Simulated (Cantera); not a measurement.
A closed system holds: 1 mol SiF4, a varied amount of C2H2, 1200 mol H2, held at 60.0 Torr.

These are equilibrium values from Cantera (NASA tables, ideal gas, pure condensed phases), not measurements of a reactor. Candidate condensed phases: C, C6H6, C7H8, C8H18, Si, SiC; 113 gas species. The tables' values for SiF2, SiF3 are old estimates. Rates play no part.

**Question.** What condenses at these points (T in K, n(C2H2) in mol): (1523, 0.63); (1723, 0.42); (1473, 0.23); (1523, 0.51); (1473, 0.23)?

**Answer.** 
```tsv
T (K)	n(C2H2) in mol	condensed phases	Si condensed (%)
1523	0.63	C + SiC	77.2
1723	0.42	SiC	79.9
1473	0.23	SiC	41.2
1523	0.51	SiC	77.2
1473	0.23	SiC	41.2
```
